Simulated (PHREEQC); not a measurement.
Part of a PHREEQC output (ion-association model, phreeqc.dat) (species under 1e-09 mol/kgw left out):

```
Initial solution 1.

-----------------------------Solution composition------------------------------

	Elements           Molality       Moles

	Al                2.800e-03   2.800e-03
	Cl                2.200e-03   2.200e-03
	Na                3.300e-02   3.300e-02
	S(6)              2.070e-02   2.070e-02

----------------------------Description of solution----------------------------

                                       pH  =   2.930      Charge balance
                                       pe  =   4.000
    Specific Conductance (µS/cm,  15°C)  = 3113
                        Density (g/cm³)  =   1.00177
                               Volume (L)  =   1.00114
                        Activity of water  =   0.999
                 Ionic strength (mol/kgw)  =   5.325e-02
                       Mass of water (kg)  =   1.000e+00
                 Total alkalinity (eq/kg)  =  -2.200e-03
                       Temperature (°C)  =  15.00
                  Electrical balance (eq)  =   1.168e-12
 Percent error, 100*(Cat-|An|)/(Cat+|An|)  =   0.00
                               Iterations  =  13
                                  Total H  = 1.110146e+02
                                  Total O  = 5.558902e+01

----------------------------Distribution of species----------------------------

                                               Log       Log       Log    mole V
   Species          Molality    Activity  Molality  Activity     Gamma  cm³/mol

   H+              1.377e-03   1.175e-03    -2.861    -2.930    -0.069      0.00
   H2O             5.551e+01   9.990e-01     1.744    -0.000     0.000     18.03
Al            2.800e-03
   AlSO4+          2.014e-03   1.651e-03    -2.696    -2.782    -0.086     (0)
   Al(SO4)2-       4.426e-04   3.627e-04    -3.354    -3.440    -0.086     (0)
   Al+3            3.419e-04   8.189e-05    -3.466    -4.087    -0.621    -40.73
   AlOH+2          7.593e-07   3.559e-07    -6.120    -6.449    -0.329    -26.93
   AlHSO4+2        3.525e-07   1.596e-07    -6.453    -6.797    -0.344     (0)
   Al(OH)2+        1.134e-09   9.387e-10    -8.945    -9.027    -0.082     (0)
Cl            2.200e-03
   Cl-             2.200e-03   1.788e-03    -2.658    -2.748    -0.090     17.85
Na            3.300e-02
   Na+             3.191e-02   2.629e-02    -1.496    -1.580    -0.084     -1.80
   NaSO4-          1.087e-03   8.996e-04    -2.964    -3.046    -0.082     15.65
S(6)          2.070e-02
   SO4-2           1.589e-02   7.290e-03    -1.799    -2.137    -0.338     13.57
   AlSO4+          2.014e-03   1.651e-03    -2.696    -2.782    -0.086     (0)
   NaSO4-          1.087e-03   8.996e-04    -2.964    -3.046    -0.082     15.65
   HSO4-           8.236e-04   6.756e-04    -3.084    -3.170    -0.086     39.62
   Al(SO4)2-       4.426e-04   3.627e-04    -3.354    -3.440    -0.086     (0)
   AlHSO4+2        3.525e-07   1.596e-07    -6.453    -6.797    -0.344     (0)

------------------------------Saturation indices-------------------------------

  Phase               SI** log IAP   log K(288 K,   1 atm)

  Al(OH)3(a)       -6.77      4.70   11.47  Al(OH)3
  Gibbsite         -3.99      4.70    8.69  Al(OH)3
  H2(g)           -13.89    -16.97   -3.07  H2
  H2O(g)           -1.77     -0.00    1.77  H2O
  Halite           -5.89     -4.33    1.56  NaCl
  O2(g)           -58.98    -61.79   -2.81  O2

**For a gas, SI = log10(fugacity). Fugacity = pressure * phi / 1 atm.
  For ideal gases, phi = 1.
```

Q: What share of the Na does its main species hold, and what mean charge does dissolved Na carry?

A: Na+ holds 97 % of the Na; over all its species the charge per Na is 0.93.

This is a speciation only: nothing precipitates in the calculation. Complexes and solids missing from the database can't appear. Rows of some solids may be left out of the saturation table. The pe isn't typed and stays at its default of 4, so the indices of metals, sulfur and redox gases mean little. The printed conductance leaves out ions that have no diffusion coefficient in the database. Solids whose constants lack an enthalpy keep their 25 °C log K in the table.
